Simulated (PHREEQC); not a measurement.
PHREEQC input (ion-association model, phreeqc.dat):

```
SOLUTION 1
  temp 85
  units mol/kgw
  pH 7 charge
  S(6) 0.0643
  Mn(2) 0.063
END
```

Output (species under 1e-12 mol/kgw left out):

```
Initial solution 1.

-----------------------------Solution composition------------------------------

	Elements           Molality       Moles

	Mn(2)             6.300e-02   6.300e-02
	S(6)              6.430e-02   6.430e-02

----------------------------Description of solution----------------------------

                                       pH  =   3.392      Charge balance
                                       pe  =   4.000
    Specific Conductance (µS/cm,  85°C)  = 12899
                        Density (g/cm³)  =   0.97766
                               Volume (L)  =   1.03272
                        Activity of water  =   0.998
                 Ionic strength (mol/kgw)  =   1.077e-01
                       Mass of water (kg)  =   1.000e+00
                 Total alkalinity (eq/kg)  =  -2.600e-03
                       Temperature (°C)  =  85.00
                  Electrical balance (eq)  =  -3.261e-13
 Percent error, 100*(Cat-|An|)/(Cat+|An|)  =  -0.00
                               Iterations  =  12
                                  Total H  = 1.110150e+02
                                  Total O  = 5.576342e+01

----------------------------Distribution of species----------------------------

                                               Log       Log       Log    mole V
   Species          Molality    Activity  Molality  Activity     Gamma  cm³/mol

   H+              5.040e-04   4.052e-04    -3.298    -3.392    -0.095      0.00
   OH-             1.081e-09   7.891e-10    -8.966    -9.103    -0.137     -4.30
   H2O             5.551e+01   9.984e-01     1.744    -0.001     0.000     18.60
Mn(2)         6.300e-02
   MnSO4           3.599e-02   3.690e-02    -1.444    -1.433     0.011      8.27
   Mn+2            2.701e-02   9.473e-03    -1.569    -2.024    -0.455    -18.99
   MnOH+           4.659e-08   3.519e-08    -7.332    -7.454    -0.122     (0)
S(6)          6.430e-02
   MnSO4           3.599e-02   3.690e-02    -1.444    -1.433     0.011      8.27
   SO4-2           2.621e-02   8.446e-03    -1.581    -2.073    -0.492     16.53
   HSO4-           2.096e-03   1.575e-03    -2.679    -2.803    -0.124     41.66

------------------------------Saturation indices-------------------------------

  Phase               SI** log IAP   log K(358 K,   1 atm)

  H2(g)           -15.03    -18.15   -3.12  H2
  H2O(g)           -0.25     -0.00    0.25  H2O
  Hausmannite     -19.61     29.07   48.67  Mn3O4
  Manganite       -13.19     12.15   25.34  MnOOH
  O2(g)           -36.85    -39.96   -3.11  O2
  Pyrochroite     -10.44      4.76   15.20  Mn(OH)2
  Pyrolusite      -13.84     19.54   33.38  MnO2:H2O

**For a gas, SI = log10(fugacity). Fugacity = pressure * phi / 1 atm.
  For ideal gases, phi = 1.
```

This is a speciation only: nothing precipitates in the calculation. Species that the database lacks are ignored. Away from 25 °C the constants follow the database's enthalpies or fits; those with neither stay at their 25 °C values. Rows of some solids may be left out of the saturation table. The pe isn't typed and stays at its default of 4, so the indices of metals, sulfur and redox gases mean little. Solids whose constants lack an enthalpy keep their 25 °C log K in the table.
